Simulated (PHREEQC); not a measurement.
Dissolve 0.0096 mol NaBF4, 0.0024 mol Cu(BF4)2 and 0.00013 mol H2SiF6 per kg of water at 40 °C. Closed to the air; pH follows from the charge balance.

All values are PHREEQC results (ion-association model, wateq4f.dat), not measurements.

Q: Give the saturation index SI = log(IAP/K) of CuF2:2H2O (CuF2:2H2O), Tenorite (CuO), Cu(OH)2 (Cu(OH)2), before anything precipitates. Which could form?

A: CuF2:2H2O -3.51; Tenorite -4.12; Cu(OH)2 -5.14. All of them are undersaturated. (pH 2.91.)

At this temperature some constants are extrapolated from 25 °C, and those without enthalpy data are left unchanged. SiF6-2 is the database's only silicon fluoride. Real BF4- forms and hydrolyses slowly; the run takes it at equilibrium.
